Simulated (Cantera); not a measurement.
Charge: 1 mol SiH2Cl2, a varied amount of C2H2, 12 mol H2, held at 0.0540 bar.

Method: chemical equilibrium by Gibbs-energy minimisation in Cantera with the NASA 1993 tables (ideal gas, pure condensed phases). Candidate condensed phases: C, C6H6, C7H8, C8H18, Si, SiC; 109 gas species. Mutual solubility and eutectic melting of coexisting phases are not modelled. The tables' values for SiCl3 are old estimates. Kinetics and transport are ignored.

Problem. What condenses at these points (T in °C, n(C2H2) in mol): (1627, 0.043); (1027, 0.023); (627, 0.3); (1027, 0.0062); (827, 0.16); (2027, 0.0062); (2227, 0.082)?

Solution. 
| T (°C) | n(C2H2) in mol | condensed phases | Si condensed (%) |
|---|---|---|---|
| 1627 | 0.043 | Si + SiC | 63.4 |
| 1027 | 0.023 | Si + SiC | 62.3 |
| 627 | 0.3 | SiC | 59.0 |
| 1027 | 0.0062 | Si + SiC | 62.3 |
| 827 | 0.16 | Si + SiC | 56.6 |
| 2027 | 0.0062 | Si | 36.6 |
| 2227 | 0.082 | gas only | 0.0 |
